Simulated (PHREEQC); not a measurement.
PHREEQC input (ion-association model, wateq4f.dat):

```
SOLUTION 1
  temp 25
  units mol/kgw
  pH 7 charge
  N(5) 0.15
  S(6) 0.00029
  K 0.00058
  C(4) 9.6e-06
END
```

Output:

```
Initial solution 1.

-----------------------------Solution composition------------------------------

	Elements           Molality       Moles

	C(4)              9.600e-06   9.600e-06
	K                 5.800e-04   5.800e-04
	N(5)              1.500e-01   1.500e-01
	S(6)              2.900e-04   2.900e-04

----------------------------Description of solution----------------------------

                                       pH  =   0.917      Charge balance
                                       pe  =   4.000
                        Activity of water  =   0.995
                 Ionic strength (mol/kgw)  =   1.504e-01
                       Mass of water (kg)  =   1.000e+00
                 Total alkalinity (eq/kg)  =  -1.500e-01
                       Total CO2 (mol/kg)  =   9.600e-06
                       Temperature (°C)  =  25.00
                  Electrical balance (eq)  =   4.261e-17
 Percent error, 100*(Cat-|An|)/(Cat+|An|)  =   0.00
                               Iterations  =  10
                                  Total H  = 1.111624e+02
                                  Total O  = 5.595740e+01

----------------------------Distribution of species----------------------------

                                               Log       Log       Log    mole V
   Species          Molality    Activity  Molality  Activity     Gamma  cm³/mol

   H+              1.498e-01   1.211e-01    -0.825    -0.917    -0.092      0.00
   OH-             1.127e-13   8.222e-14   -12.948   -13.085    -0.137     (0)
   H2O             5.551e+01   9.949e-01     1.744    -0.002     0.000     18.07
C(4)          9.600e-06
   CO2             9.600e-06   9.938e-06    -5.018    -5.003     0.015     (0)
   HCO3-           4.755e-11   3.631e-11   -10.323   -10.440    -0.117     (0)
   CO3-2           4.136e-20   1.406e-20   -19.383   -19.852    -0.469     (0)
H(0)          2.007e-13
   H2              1.003e-13   1.039e-13   -12.999   -12.984     0.015     (0)
K             5.800e-04
   K+              5.799e-04   4.254e-04    -3.237    -3.371    -0.135     (0)
   KSO4-           6.033e-08   4.606e-08    -7.219    -7.337    -0.117     (0)
N(5)          1.500e-01
   NO3-            1.500e-01   1.079e-01    -0.824    -0.967    -0.143     (0)
O(0)          0.000e+00
   O2              0.000e+00   0.000e+00   -66.432   -66.417     0.015     (0)
S(6)          2.900e-04
   HSO4-           2.424e-04   1.815e-04    -3.615    -3.741    -0.126     (0)
   SO4-2           4.755e-05   1.541e-05    -4.323    -4.812    -0.489     (0)
   KSO4-           6.033e-08   4.606e-08    -7.219    -7.337    -0.117     (0)

------------------------------Saturation indices-------------------------------

  Phase               SI** log IAP   log K(298 K,   1 atm)

  CO2(g)           -3.53     -5.00   -1.47  CO2
  H2(g)            -9.83    -12.98   -3.15  H2
  H2O(g)           -1.51     -0.00    1.51  H2O
  O2(g)           -63.53    -66.42   -2.89  O2

**For a gas, SI = log10(fugacity). Fugacity = pressure * phi / 1 atm.
  For ideal gases, phi = 1.
```

No solid was allowed to form. Rows of some solids may be left out of the saturation table. The pe isn't typed and stays at its default of 4, so the indices of metals, sulfur and redox gases mean little.
